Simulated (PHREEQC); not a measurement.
Model water analysis in mmol/kgw, 49 °C, pH 6.53, pe 2.8: Na 273; K 43.5; Ca 3.89; Mg 8.01; Cl 166; S(6) 82; Alkalinity (meq/kgw) 0.133; Mn(2) 9.61; Br 0.0783; Sr 2.57; Fe(2) 0.146.

Valence states are taken as typed.

All values are PHREEQC results (ion-association model, wateq4f.dat), not measurements.

| Item | Value |
|---|---|
| ionic strength | 0.368 mol/kgw |
| activity of water | 0.991 |
| charge-balance error | 5.7 % |

| species | molality | activity | log γ |
|---|---|---|---|
| Na+ | 0.257 | 0.181 | -0.152 |
| Cl- | 0.165 | 0.108 | -0.184 |
| SO4-2 | 0.0506 | 0.0111 | -0.659 |
| K+ | 0.0393 | 0.0257 | -0.184 |
| NaSO4- | 0.0165 | 0.0116 | -0.155 |
| Mn+2 | 0.00508 | 0.00132 | -0.586 |
| MgSO4 | 0.00440 | 0.00479 | 0.037 |
| KSO4- | 0.00421 | 0.00295 | -0.155 |
| MnSO4 | 0.00365 | 0.00397 | 0.037 |
| Mg+2 | 0.00361 | 0.00104 | -0.540 |
| Ca+2 | 0.00235 | 0.000614 | -0.584 |

No solid was allowed to form. The solution is supersaturated, for example in Celestite, Rhodochrosite, so a real one may precipitate; this is no full list. At this temperature some constants are extrapolated from 25 °C, and those without enthalpy data are left unchanged.
